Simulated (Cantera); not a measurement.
**TiN + C + H2 (sublimation and decomposition of ceramics)**

Feed: 1 mol TiN, 0.33 mol C, 0.094 mol H2, equilibrated at 2700 K and 0.100 bar.

Equilibrium computed with Cantera from the NASA thermochemical tables; the gas is ideal and each condensed phase is pure. Candidate condensed phases: C, C6H6, C7H8, C8H18, Ti, TiC, TiN; 93 gas species. Mutual solubility and eutectic melting of coexisting phases are not modelled. TiN, TiC: taken at fixed stoichiometry. Condensed phases not in the tables: solid solutions among these carbides, nitrides and lower oxides. Rates play no part.

| Property | Result |
|---|---|
| x(N2) | 0.601 |
| x(H2) | 0.291 |
| x(H) | 0.0969 |
| x(Ti) | 0.0101 |
| x(HCN) | 0.000768 |
| x(HNC) | 0.000111 |
| x(CN) | 1.92e-5 |
| x(N) | 3.99e-6 |
| x(C2H2 (acetylene)) | 1.83e-6 |
| n(TiC(s)) | 0.330 mol |
| n(TiN(s)) | 0.667 mol |
| gas amount | 0.2765 mol |
| log10 activity of Ti(l) (absent) | -0.91 |
| log10 activity of C(graphite) (absent) | -1.79 |
